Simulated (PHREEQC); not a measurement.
0.023 g of hydrous ferric oxide (600 m²/g; 0.2 weak and 0.005 strong sites per Fe, Dzombak-Morel constants, diffuse double layer) in 1 kg of water with 0.01 mol/kgw of an inert sodium salt and 7.2e-05 mmol/kgw ZnSO4, at 25 °C; the pH is set by adding NaOH or the inert anion's acid. Oxygen is held at 0.21 atm. CO2 from the air is kept out. Nothing may precipitate in this run.

Base run: PHREEQC, ion-association model, wateq4f.dat. Each further column changes one thing. The table gives Zn sorbed (%).

| pH | base | no electrostatic term (-no_edl) | background salt from 0.01 to 0.001 mol/kgw | oxide from 0.023 to 0.11 g/kgw | 0.00013 mol/kgw MgCl2 added |
|---|---|---|---|---|---|
| 4 | 0.0 | 0.0 | 0.0 | 0.0 | 0.0 |
| 4.67 | 0.0 | 0.1 | 0.0 | 0.2 | 0.0 |
| 5.33 | 0.6 | 2.0 | ? | 2.7 | 0.6 |
| 6 | 8.2 | 29.9 | 7.8 | 30.0 | 8.2 |
| 6.67 | 59.7 | 88.4 | 61.4 | 87.9 | ? |
| 7.33 | 96.2 | 98.9 | 96.8 | 99.2 | 96.1 |
| 8 | 99.8 | 99.8 | 99.8 | 100.0 | ? |
| 8.67 | 100.0 | 99.9 | 100.0 | 100.0 | 99.8 |
| 9.33 | 100.0 | 99.2 | 100.0 | 100.0 | 98.9 |
| 10 | 100.0 | 88.2 | 100.0 | 100.0 | ? |
| 10.67 | 100.0 | 25.3 | 100.0 | 100.0 | 21.1 |
| 11.33 | 99.8 | 1.1 | 99.9 | 100.0 | ? |
| 12 | 97.9 | 0.0 | 98.7 | 99.6 | 0.0 |

Question: Some entries are withheld; supply them.

Answer: 
- 5.33, background salt from 0.01 to 0.001 mol/kgw: 0.5
- 6.67, 0.00013 mol/kgw MgCl2 added: 59.6
- 8, 0.00013 mol/kgw MgCl2 added: 99.7
- 10, 0.00013 mol/kgw MgCl2 added: 84.3
- 11.33, 0.00013 mol/kgw MgCl2 added: 1.2

 In at least one series the solution becomes supersaturated in solids that the run did not let form, among them Brucite.
